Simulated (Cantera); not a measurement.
# Al(CH3)3 + N2O + N2 (aluminium nitride and oxide growth)

Feed: 1 mol Al(CH3)3, 0.88 mol N2O, a varied amount of N2, equilibrated at 410 Pa.

Equilibrium computed with Cantera from the NASA thermochemical tables; the gas is ideal and each condensed phase is pure. Candidate condensed phases: Al, AlN, Al2O3, C, C6H6, C7H8, C8H18, H2O; 148 gas species. The feed counts by its element totals alone. Mutual solubility and eutectic melting of coexisting phases are not modelled. Condensed phases not in the tables: aluminium oxynitride. Rates play no part.

Map the stable condensed phases over T = 875, 975, 1075, 1175, 1275, 1375, 1475, 1575, 1675, 1775, 1875, 1975, 2075 K and n(N2) in mol = 25, 29, 34, 40, 47, 55, 64, 75, 88, 100, 120, 140, 170.


```
T in K \ n(N2) in mol
          25  29  34  40  47  55  64  75  88 100 120 140 170
   2075    A   A   A   A   A   A   A   A   A   A   A   A   A
   1975    A   A   A   A   A   A   A   A   A   A   A   A   A
   1875    B   B   B   B   B   B   B   B   B   B   B   B   A
   1775    B   B   B   B   B   B   B   B   B   B   B   B   B
   1675    B   B   B   B   B   B   B   B   B   B   B   B   B
   1575    B   B   B   B   B   B   B   B   B   B   B   B   B
   1475    B   B   B   B   B   B   B   B   B   B   B   B   B
   1375    B   B   B   B   B   B   B   B   B   B   B   B   B
   1275    C   C   C   B   B   B   B   B   B   B   B   B   B
   1175    C   C   C   C   C   C   C   C   C   C   C   C   C
   1075    C   C   C   C   C   C   C   C   C   C   C   C   C
    975    C   C   C   C   C   C   C   C   C   C   C   C   C
    875    C   C   C   C   C   C   C   C   C   C   C   C   C
```
A: C; B: AlN + C; C: AlN + Al2O3 + C.
